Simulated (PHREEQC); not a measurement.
Synthetic water in mg/L, 20 °C, pH 6.21, pe 2:

| constituent | mg/L |
|---|---|
| Na | 3800 |
| K | 316 |
| Ca | 429 |
| Mg | 125 |
| Cl | 5200 |
| S(6) as SO4 | 2620 |
| Alkalinity as HCO3 | 366 |
| N(-3) as NH4 | 103 |
| Ba | 2.75 |

Cl is adjusted to close the charge balance.
Valence states are taken as typed.

All values are PHREEQC results (ion-association model, phreeqc.dat), not measurements.

Precipitation was switched off in this run.

Q: Estimate the ionic strength, density.

A: ionic strength 0.232 mol/kgw; density 1.008 g/cm³.

Q: In which forms is Na present?

A: Na+ 97 %, NaSO4- 2.5 % of the Na.

The solution is supersaturated, for example in Barite, so a real one may precipitate; this is no full list. Species that the database lacks are ignored.
